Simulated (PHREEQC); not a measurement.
Solution (5 °C): 7.6 mmol/kgw CsOH and 24 mmol/kgw Na2CO3. Closed to the air; pH follows from the charge balance.

Model: ion-association model, wateq4f.dat, run in PHREEQC.

```json
[
 {"quantity": "pH", "before": "12.52", "after": "11.62"},
 {"quantity": "ionic strength (mol/kgw)", "before": "0.0742", "after": "0.0736"},
 {"quantity": "Na+ (mol/kgw)", "before": "0.0454", "after": "0.0454"}
]
```

Problem. Which change was made?
A) CsOH replaced by CsI at the same molality
B) temperature from 5 to 70 °C
C) diluted 2-fold with water
D) Na2CO3 from 0.024 to 0.0216 mol/kgw
E) Na2CO3 from 0.024 to 0.048 mol/kgw

Solution. A, CsOH replaced by CsI at the same molality

Precipitation was switched off in this run. Away from 25 °C the constants follow the database's enthalpies or fits; those with neither stay at their 25 °C values.
